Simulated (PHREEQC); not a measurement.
0.64 g of hydrous ferric oxide (600 m²/g; 0.2 weak and 0.005 strong sites per Fe, Dzombak-Morel constants, diffuse double layer) in 1 kg of water with 0.01 mol/kgw of an inert sodium salt, at 25 °C; the pH is set by adding NaOH or the inert anion's acid. Oxygen alone is held at its pressure in air (log pO2 = -0.68). The system is closed to CO2. Nothing may precipitate in this run.

Base run: PHREEQC, ion-association model, wateq4f.dat. Each further column changes one thing. The table gives surface potential ψ (mV).

```csv
pH,base,background salt from 0.01 to 0.001 mol/kgw,oxide from 0.64 to 3.2 g/kgw,0.00037 mol/kgw NaAsO2 added
3,202,230,198,190
3.38,198,…,194,…
3.75,191,216,188,181
4.5,169,190,…,162
4.88,156,174,155,150
5.25,142,157,142,137
5.62,127,139,127,123
6.38,92,99,92,89
6.75,74,78,73,72
7.12,54,57,54,53
7.5,34,35,34,…
8.25,-8,-8,-8,-8
8.62,-28,…,-28,-28
9,-49,…,-49,-48
```

Problem. What belongs in the gaps?

Solution. 
- 3.38, background salt from 0.01 to 0.001 mol/kgw: 225
- 3.38, 0.00037 mol/kgw NaAsO2 added: 187
- 4.5, oxide from 0.64 to 3.2 g/kgw: 168
- 7.5, 0.00037 mol/kgw NaAsO2 added: 33
- 8.62, background salt from 0.01 to 0.001 mol/kgw: -29
- 9, background salt from 0.01 to 0.001 mol/kgw: -51

The oxide is taken as insoluble; below pH 4 it would dissolve.
